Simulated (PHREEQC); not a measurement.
Part of a PHREEQC output (ion-association model, wateq4f.dat) (species under 1e-09 mol/kgw left out):

```
Initial solution 1.

-----------------------------Solution composition------------------------------

	Elements           Molality       Moles

	C(4)              3.100e-03   3.100e-03
	Na                1.730e-02   1.730e-02
	Si                3.700e-03   3.700e-03

----------------------------Description of solution----------------------------

                                       pH  =  11.800      Charge balance
                                       pe  =   4.000
                        Activity of water  =   0.999
                 Ionic strength (mol/kgw)  =   1.961e-02
                       Mass of water (kg)  =   1.000e+00
                 Total alkalinity (eq/kg)  =   1.730e-02
                       Total CO2 (mol/kg)  =   3.100e-03
                       Temperature (°C)  =  25.00
                  Electrical balance (eq)  =  -2.489e-11
 Percent error, 100*(Cat-|An|)/(Cat+|An|)  =  -0.00
                               Iterations  =   8
                                  Total H  = 1.110307e+02
                                  Total O  = 5.553759e+01

----------------------------Distribution of species----------------------------

                                               Log       Log       Log    mole V
   Species          Molality    Activity  Molality  Activity     Gamma  cm³/mol

   OH-             7.273e-03   6.312e-03    -2.138    -2.200    -0.062     (0)
   H2O             5.551e+01   9.995e-01     1.744    -0.000     0.000     18.07
C(4)          3.100e-03
   CO3-2           2.568e-03   1.516e-03    -2.590    -2.819    -0.229     (0)
   NaCO3-          4.732e-04   4.148e-04    -3.325    -3.382    -0.057     (0)
   HCO3-           5.846e-05   5.124e-05    -4.233    -4.290    -0.057     (0)
   NaHCO3          4.215e-07   4.234e-07    -6.375    -6.373     0.002     (0)
Na            1.730e-02
   Na+             1.683e-02   1.469e-02    -1.774    -1.833    -0.059     (0)
   NaCO3-          4.732e-04   4.148e-04    -3.325    -3.382    -0.057     (0)
   NaHCO3          4.215e-07   4.234e-07    -6.375    -6.373     0.002     (0)
Si            3.700e-03
   H3SiO4-         3.450e-03   3.002e-03    -2.462    -2.523    -0.060     (0)
   H2SiO4-2        2.182e-04   1.288e-04    -3.661    -3.890    -0.229     (0)
   H4SiO4          3.213e-05   3.227e-05    -4.493    -4.491     0.002     (0)

------------------------------Saturation indices-------------------------------

  Phase               SI** log IAP   log K(298 K,   1 atm)

  Chalcedony       -0.94     -4.49   -3.55  SiO2
  CO2(g)           -8.27     -9.74   -1.47  CO2
  Cristobalite     -0.90     -4.49   -3.59  SiO2
  H2(g)           -31.60    -34.75   -3.15  H2
  H2O(g)           -1.51     -0.00    1.51  H2O
  Nahcolite        -5.58     -6.12   -0.55  NaHCO3
  Natron           -5.18     -6.49   -1.31  Na2CO3:10H2O
  O2(g)           -19.99    -22.88   -2.89  O2
  Quartz           -0.51     -4.49   -3.98  SiO2
  Silicagel        -1.47     -4.49   -3.02  SiO2
  SiO2(a)          -1.78     -4.49   -2.71  SiO2
  Thermonatrite    -6.61     -6.49    0.12  Na2CO3:H2O
  Trona           -11.81    -12.61   -0.80  NaHCO3:Na2CO3:2H2O

**For a gas, SI = log10(fugacity). Fugacity = pressure * phi / 1 atm.
  For ideal gases, phi = 1.
```

### Question
What share of the Na does its main species hold, and what mean charge does dissolved Na carry?

### Answer
Na+ holds 97 % of the Na; over all its species the charge per Na is 0.95.

Precipitation was switched off in this run. Complexes and solids missing from the database can't appear. Rows of some solids may be left out of the saturation table. The pe isn't typed and stays at its default of 4, so the indices of metals, sulfur and redox gases mean little.
